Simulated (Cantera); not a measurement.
Standard-state values (1 bar) from the NASA 1993 polynomials, evaluated with Cantera. Values are per mole of reaction as written; species without (g) are pure solids or liquids, kept so even where they would boil at 1 bar. TiO: taken at fixed stoichiometry.

Q: Between 523 and 1123 K, where is each reaction favourable under standard conditions?
- 6 TiCl2 + O2(g) → 4 TiCl3(g) + 2 TiO

A: 
- 6 TiCl2 + O2(g) → 4 TiCl3(g) + 2 TiO: ΔG° is -463 kJ at 523 K and -786 kJ at 1123 K; it stays negative (K > 1). ΔH° is -213 kJ and ΔS° 510 J/K at 1123 K.
